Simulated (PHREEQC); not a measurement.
PHREEQC input (Pitzer model, pitzer.dat):

```
SOLUTION 1
  temp 25
  units mmol/kgw
  pH 7 charge
  Cl 20.94
  Ca 10
  K 0.94
END
```

Output:

```
Initial solution 1.

-----------------------------Solution composition------------------------------

	Elements           Molality       Moles

	Ca                1.000e-02   1.000e-02
	Cl                2.094e-02   2.094e-02
	K                 9.400e-04   9.400e-04

----------------------------Description of solution----------------------------

                                       pH  =   6.982      Charge balance
                                       pe  =   4.000
    Specific Conductance (µS/cm,  25°C)  = 2433
                        Density (g/cm³)  =   0.99801
                               Volume (L)  =   1.00318
                        Activity of water  =   0.999
                 Ionic strength (mol/kgw)  =   3.094e-02
                       Mass of water (kg)  =   1.000e+00
                 Total alkalinity (eq/kg)  =   1.300e-18
                       Temperature (°C)  =  25.00
                  Electrical balance (eq)  =   1.013e-13
 Percent error, 100*(Cat-|An|)/(Cat+|An|)  =   0.00
                               Iterations  =   5
                         Gamma iterations  =   3
                      Osmotic coefficient  =   0.90691
                         Density of water  =   0.99704
                                  Total H  = 1.110124e+02
                                  Total O  = 5.550622e+01

----------------------------Distribution of species----------------------------

                                                    MacInnes  MacInnes
                                MacInnes       Log       Log       Log    mole V
   Species          Molality    Activity  Molality  Activity     Gamma  cm³/mol

   OH-             1.227e-07   9.699e-08    -6.911    -7.013    -0.102     -3.94
   H+              1.227e-07   1.043e-07    -6.911    -6.982    -0.071      0.00
   H2O             5.551e+01   9.995e-01     1.744    -0.000     0.000     18.07
Ca            1.000e-02
   Ca+2            1.000e-02   5.236e-03    -2.000    -2.281    -0.281    -17.73
Cl            2.094e-02
   Cl-             2.094e-02   1.769e-02    -1.679    -1.752    -0.073     18.21
K             9.400e-04
   K+              9.400e-04   7.910e-04    -3.027    -3.102    -0.075      9.13

------------------------------Saturation indices-------------------------------

  Phase               SI** log IAP   log K(298 K,   1 atm)

  H2O(g)           -1.50     -0.00    1.50  H2O
  Portlandite     -11.12    -16.31   -5.19  Ca(OH)2
  Sylvite          -5.76     -4.85    0.90  KCl

**For a gas, SI = log10(fugacity). Fugacity = pressure * phi / 1 atm.
  For ideal gases, phi = 1.
```

No solid was allowed to form. Rows of some solids may be left out of the saturation table. The pe isn't typed and stays at its default of 4, so the indices of metals, sulfur and redox gases mean little.
